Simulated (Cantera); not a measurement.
Predominance diagram of B at 1627 °C against the partial pressures of O₂ and N₂ (log10, bar). Source: NASA polynomial tables (part measured, part estimated), evaluated in Cantera. Candidates: B(s), BN(s), B₂O₃(l). Only these pure phases compete in this equilibrium. 

### Question
Which phase is stable at these pairs, and which metal-bearing vapour leads over it? (-7.6, 0.2); (-3.8, -6.4); (-7.6, -1.5); (-4.4, -4.7); (-1.3, -5.5); (-1.3, -7.2); (-8.2, -5.5)

### Answer
```json
[
 {"log p(O₂)": "-7.6", "log p(N₂)": "0.2", "phase": "B₂O₃(l)", "chief vapour": "B₂O₃", "log p (bar)": "-1.9"},
 {"log p(O₂)": "-3.8", "log p(N₂)": "-6.4", "phase": "B₂O₃(l)", "chief vapour": "B₂O₃", "log p (bar)": "-1.9"},
 {"log p(O₂)": "-7.6", "log p(N₂)": "-1.5", "phase": "B₂O₃(l)", "chief vapour": "B₂O₃", "log p (bar)": "-1.9"},
 {"log p(O₂)": "-4.4", "log p(N₂)": "-4.7", "phase": "B₂O₃(l)", "chief vapour": "B₂O₃", "log p (bar)": "-1.9"},
 {"log p(O₂)": "-1.3", "log p(N₂)": "-5.5", "phase": "B₂O₃(l)", "chief vapour": "B₂O₃", "log p (bar)": "-1.9"},
 {"log p(O₂)": "-1.3", "log p(N₂)": "-7.2", "phase": "B₂O₃(l)", "chief vapour": "B₂O₃", "log p (bar)": "-1.9"},
 {"log p(O₂)": "-8.2", "log p(N₂)": "-5.5", "phase": "B₂O₃(l)", "chief vapour": "B₂O₃", "log p (bar)": "-1.9"}
]
```
